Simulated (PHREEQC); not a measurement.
Part of a PHREEQC output (acid-base model without metal-ligand complexes, phreeqc.dat) (species under 1e-09 mol/kgw left out):

```
Initial solution 1.

-----------------------------Solution composition------------------------------

	Elements           Molality       Moles

	C(4)              2.000e-02   2.000e-02
	Li                4.000e-02   4.000e-02

----------------------------Description of solution----------------------------

                                       pH  =  10.912      Charge balance
                                       pe  =   4.000
    Specific Conductance (µS/cm,  35°C)  = 4552
                        Density (g/cm³)  =   0.99562
                               Volume (L)  =   1.00593
                        Activity of water  =   0.999
                 Ionic strength (mol/kgw)  =   5.786e-02
                       Mass of water (kg)  =   1.000e+00
                 Total alkalinity (eq/kg)  =   4.000e-02
                       Total CO2 (mol/kg)  =   2.000e-02
                       Temperature (°C)  =  35.00
                  Electrical balance (eq)  =  -5.990e-11
 Percent error, 100*(Cat-|An|)/(Cat+|An|)  =  -0.00
                               Iterations  =   8
                                  Total H  = 1.110167e+02
                                  Total O  = 5.556835e+01

----------------------------Distribution of species----------------------------

                                               Log       Log       Log    mole V
   Species          Molality    Activity  Molality  Activity     Gamma  cm³/mol

   OH-             2.137e-03   1.706e-03    -2.670    -2.768    -0.098     -3.57
   H2O             5.551e+01   9.989e-01     1.744    -0.000     0.000     18.12
C(4)          2.000e-02
   CO3-2           1.786e-02   7.986e-03    -1.748    -2.098    -0.350     -4.00
   HCO3-           2.137e-03   1.747e-03    -2.670    -2.758    -0.087     25.60
   CO2             4.316e-08   4.374e-08    -7.365    -7.359     0.006     34.92
Li            4.000e-02
   Li+             4.000e-02   3.292e-02    -1.398    -1.483    -0.085     -1.45

------------------------------Saturation indices-------------------------------

  Phase               SI** log IAP   log K(308 K,   1 atm)

  CO2(g)           -5.78     -7.36   -1.58  CO2
  H2(g)           -29.90    -33.02   -3.12  H2
  H2O(g)           -1.26     -0.00    1.26  H2O
  O2(g)           -20.27    -23.23   -2.96  O2

**For a gas, SI = log10(fugacity). Fugacity = pressure * phi / 1 atm.
  For ideal gases, phi = 1.
```

Q: What share of the C does its main species hold, and what mean charge does dissolved C carry?

A: CO3-2 holds 89 % of the C; over all its species the charge per C is -1.89.

Precipitation was switched off in this run. Complexes and solids missing from the database can't appear. Rows of some solids may be left out of the saturation table. The pe isn't typed and stays at its default of 4, so the indices of metals, sulfur and redox gases mean little. Solids whose constants lack an enthalpy keep their 25 °C log K in the table.
